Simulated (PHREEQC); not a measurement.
PHREEQC input (ion-association model, wateq4f.dat):

```
SOLUTION_SPECIES
  PO4-3 + 3H+ = H3PO4  # constants of phreeqc.dat
    -log_k 21.721
    -delta_h -10.1 kJ
SOLUTION 1
  temp 25
  units mmol/kgw
  pH 7 charge
  P 21
  K 21
  Si 0.0004
END
```

Output:

```
Initial solution 1.

-----------------------------Solution composition------------------------------

	Elements           Molality       Moles

	K                 2.100e-02   2.100e-02
	P                 2.100e-02   2.100e-02
	Si                4.000e-07   4.000e-07

----------------------------Description of solution----------------------------

                                       pH  =   4.638      Charge balance
                                       pe  =   4.000
                        Activity of water  =   0.999
                 Ionic strength (mol/kgw)  =   2.111e-02
                       Mass of water (kg)  =   1.000e+00
                 Total alkalinity (eq/kg)  =  -1.702e-11
                       Temperature (°C)  =  25.00
                  Electrical balance (eq)  =   4.538e-11
 Percent error, 100*(Cat-|An|)/(Cat+|An|)  =   0.00
                               Iterations  =   9
                                  Total H  = 1.110544e+02
                                  Total O  = 5.559022e+01

----------------------------Distribution of species----------------------------

                                               Log       Log       Log    mole V
   Species          Molality    Activity  Molality  Activity     Gamma  cm³/mol

   H+              2.591e-05   2.300e-05    -4.586    -4.638    -0.052      0.00
   OH-             5.034e-10   4.350e-10    -9.298    -9.362    -0.063     (0)
   H2O             5.551e+01   9.993e-01     1.744    -0.000     0.000     18.07
H(0)          7.453e-21
   H2              3.727e-21   3.745e-21   -20.429   -20.427     0.002     (0)
K             2.100e-02
   K+              2.100e-02   1.816e-02    -1.678    -1.741    -0.063     (0)
   KHPO4-          1.993e-06   1.740e-06    -5.701    -5.759    -0.059     (0)
O(0)          0.000e+00
   O2              0.000e+00   0.000e+00   -51.530   -51.527     0.002     (0)
P             2.100e-02
   H2PO4-          2.085e-02   1.821e-02    -1.681    -1.740    -0.059     (0)
   HPO4-2          8.527e-05   4.915e-05    -4.069    -4.308    -0.239     (0)
   H3PO4           6.135e-05   6.165e-05    -4.212    -4.210     0.002     (0)
   KHPO4-          1.993e-06   1.740e-06    -5.701    -5.759    -0.059     (0)
   PO4-3           3.328e-12   9.634e-13   -11.478   -12.016    -0.538     (0)
Si            4.000e-07
   H4SiO4          4.000e-07   4.019e-07    -6.398    -6.396     0.002     (0)
   H3SiO4-         2.974e-12   2.577e-12   -11.527   -11.589    -0.062     (0)
   H2SiO4-2        1.311e-20   7.622e-21   -19.882   -20.118    -0.236     (0)

------------------------------Saturation indices-------------------------------

  Phase               SI** log IAP   log K(298 K,   1 atm)

  Chalcedony       -2.84     -6.40   -3.55  SiO2
  Cristobalite     -2.81     -6.40   -3.59  SiO2
  H2(g)           -17.28    -20.43   -3.15  H2
  H2O(g)           -1.51     -0.00    1.51  H2O
  O2(g)           -48.64    -51.53   -2.89  O2
  Quartz           -2.41     -6.40   -3.98  SiO2
  Silicagel        -3.38     -6.40   -3.02  SiO2
  SiO2(a)          -3.68     -6.40   -2.71  SiO2

**For a gas, SI = log10(fugacity). Fugacity = pressure * phi / 1 atm.
  For ideal gases, phi = 1.
```

Precipitation was switched off in this run. H3PO4, which wateq4f.dat lacks, is added to it with the constant of phreeqc.dat. Rows of some solids may be left out of the saturation table. The pe isn't typed and stays at its default of 4, so the indices of metals, sulfur and redox gases mean little.
